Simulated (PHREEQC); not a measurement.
Part of a PHREEQC output (ion-association model, phreeqc.dat) (species under 1e-09 mol/kgw left out):

```
Initial solution 1.

-----------------------------Solution composition------------------------------

	Elements           Molality       Moles

	Cl                2.000e-02   2.000e-02
	Cu(2)             2.100e-02   2.100e-02
	Na                6.800e-03   6.800e-03
	S(6)              2.440e-02   2.440e-02

----------------------------Description of solution----------------------------

                                       pH  =   2.146      Charge balance
                                       pe  =   4.000
    Specific Conductance (µS/cm,  80°C)  = 16094
                        Density (g/cm³)  =   0.97564
                               Volume (L)  =   1.02964
                        Activity of water  =   0.999
                 Ionic strength (mol/kgw)  =   6.678e-02
                       Mass of water (kg)  =   1.000e+00
                 Total alkalinity (eq/kg)  =  -2.000e-02
                       Temperature (°C)  =  80.00
                  Electrical balance (eq)  =   4.940e-15
 Percent error, 100*(Cat-|An|)/(Cat+|An|)  =   0.00
                               Iterations  =  11
                                  Total H  = 1.110324e+02
                                  Total O  = 5.560382e+01

----------------------------Distribution of species----------------------------

                                               Log       Log       Log    mole V
   Species          Molality    Activity  Molality  Activity     Gamma  cm³/mol

   H+              8.652e-03   7.153e-03    -2.063    -2.146    -0.083      0.00
   H2O             5.551e+01   9.988e-01     1.744    -0.001     0.000     18.54
Cl            2.000e-02
   Cl-             1.742e-02   1.349e-02    -1.759    -1.870    -0.111     17.71
   CuCl+           2.534e-03   1.969e-03    -2.596    -2.706    -0.109     -6.90
   CuCl2           2.322e-05   2.358e-05    -4.634    -4.627     0.007     66.66
   CuCl3-          3.306e-09   2.570e-09    -8.481    -8.590    -0.109     (0)
Cu(2)         2.100e-02
   Cu+2            1.362e-02   5.582e-03    -1.866    -2.253    -0.387    -27.42
   CuSO4           4.826e-03   4.901e-03    -2.316    -2.310     0.007     16.92
   CuCl+           2.534e-03   1.969e-03    -2.596    -2.706    -0.109     -6.90
   CuCl2           2.322e-05   2.358e-05    -4.634    -4.627     0.007     66.66
   CuOH+           1.003e-08   7.794e-09    -7.999    -8.108    -0.109     (0)
   Cu2(OH)2+2      7.082e-09   2.671e-09    -8.150    -8.573    -0.423     (0)
   CuCl3-          3.306e-09   2.570e-09    -8.481    -8.590    -0.109     (0)
Na            6.800e-03
   Na+             6.661e-03   5.251e-03    -2.176    -2.280    -0.103      0.39
   NaSO4-          1.389e-04   1.102e-04    -3.857    -3.958    -0.100     11.46
S(6)          2.440e-02
   HSO4-           1.135e-02   8.893e-03    -1.945    -2.051    -0.106     41.62
   SO4-2           8.087e-03   3.121e-03    -2.092    -2.506    -0.414     16.42
   CuSO4           4.826e-03   4.901e-03    -2.316    -2.310     0.007     16.92
   NaSO4-          1.389e-04   1.102e-04    -3.857    -3.958    -0.100     11.46

------------------------------Saturation indices-------------------------------

  Phase               SI** log IAP   log K(353 K,   1 atm)

  H2(g)           -12.51    -15.64   -3.13  H2
  H2O(g)           -0.33     -0.00    0.33  H2O
  Halite           -5.76     -4.15    1.61  NaCl
  O2(g)           -43.01    -46.11   -3.11  O2

**For a gas, SI = log10(fugacity). Fugacity = pressure * phi / 1 atm.
  For ideal gases, phi = 1.
```

Task: What share of the Na does its main species hold, and what mean charge does dissolved Na carry?

Result: Na+ holds 98 % of the Na; over all its species the charge per Na is 0.96.

Precipitation was switched off in this run. Constants without temperature data keep their 25 °C values here. Rows of some solids may be left out of the saturation table. The pe isn't typed and stays at its default of 4, so the indices of metals, sulfur and redox gases mean little. The printed conductance leaves out ions that have no diffusion coefficient in the database. Solids whose constants lack an enthalpy keep their 25 °C log K in the table.
